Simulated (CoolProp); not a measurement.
A single-stage vapour-compression cycle with the fluid: evaporating at 241.15 K (dew point), condensing at 300.15 K (bubble point), superheat 2 K, subcooling 2 K, compressor efficiency 0.65, no pressure losses. The same conditions are run with several fluids, on thermodynamics alone (safety and materials aside).

Computed with CoolProp (reference Helmholtz-energy equation of state of each fluid (R1234ze(E): Thol 2016; R1234yf: Lemmon 2022; propane: Lemmon 2009; propylene: Lemmon 2013; R21: Platzer 1990; isobutane: Bücker 2006)). The equations of Platzer and Polt are older, rougher fits.

```
fluid       cooling COP  pressure ratio  discharge temperature (K)  refrigerating effect (kJ/kg)  volumetric capacity (kJ/m³)
----------  -----------  --------------  -------------------------  ----------------------------  ---------------------------
R1234ze(E)         2.01      (withheld)                 (withheld)                           129                          416
R1234yf            1.93            7.98                      319.6                    (withheld)                          585
propane            2.03      (withheld)                      336.9                           276                          981
propylene          2.03      (withheld)                      346.4                           285                         1230
R21                2.22            12.9                      395.6                    (withheld)                          158
isobutane          2.08            8.75                      325.7                           256                          319
```

### Question
What belongs in the gaps?

### Answer

- R1234ze(E), pressure ratio: 9.55
- R1234ze(E), discharge temperature (K): 326.1
- R1234yf, refrigerating effect (kJ/kg): 110
- propane, pressure ratio: 6.46
- propylene, pressure ratio: 6.19
- R21, refrigerating effect (kJ/kg): 203
